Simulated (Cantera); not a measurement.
Feed: 1 mol Si, 0.58 mol NH3, 1.2 mol CO, equilibrated at 1825 K and 2.60 mbar.

Equilibrium computed with Cantera from the NASA thermochemical tables; the gas is ideal and each condensed phase is pure. Candidate condensed phases: C, C6H6, C7H8, C8H18, H2O, Si, SiC, SiO2, Si2N2O, Si3N4; 151 gas species. The numbers say what is thermodynamically allowed, not how fast it happens.

Base state: H2 0.365, CO 0.296, SiO 0.211, N2 0.122, H 0.00522, Si 0.000516, HCN 0.000134, SiH 1.69e-5 (mole fractions); condensed: SiC(s).

Task: What changes in the equilibrium state with this change: temperature from 1825 K to 923 K?

Result: 
| species | before | after |
|---|---|---|
| H2 | 0.365 | 0.973 |
| N2 | 0.122 | 0.0258 |
| CO | 0.296 | 0.000991 |
| SiO | 0.211 | <1e-9 |
| H | 0.00522 | 4.73e-9 |
| Si | 0.000516 | <1e-9 |
| CH4 | 2.24e-8 | 0.000572 |
| SiH | 1.69e-5 | <1e-9 |
| HCN | 0.000134 | 2.16e-7 |
| SiC(s), mol | 0.499 | 0 |
| C(graphite), mol | 0 | 1.20 |
| SiO2(β-quartz), mol | 0 | 0.466 |
| Si2N2O(s), mol | 0 | 0.267 |
